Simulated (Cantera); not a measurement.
Cantera with NASA thermochemical tables; ideal gases at 1 bar, condensed phases pure. Values are per mole of reaction as written; species without (g) are pure solids or liquids, kept so even where they would boil at 1 bar. VO: taken at fixed stoichiometry.

Problem. Between 548 and 1448 K, where is each reaction favourable under standard conditions?
- 2 VO + H2O2(g) → V2O4 + H2(g)

Solution. 
- 2 VO + H2O2(g) → V2O4 + H2(g): ΔG° is -391 kJ at 548 K and -360 kJ at 1448 K; it stays negative (K > 1). ΔH° is -407 kJ and ΔS° -32 J/K at 1448 K.
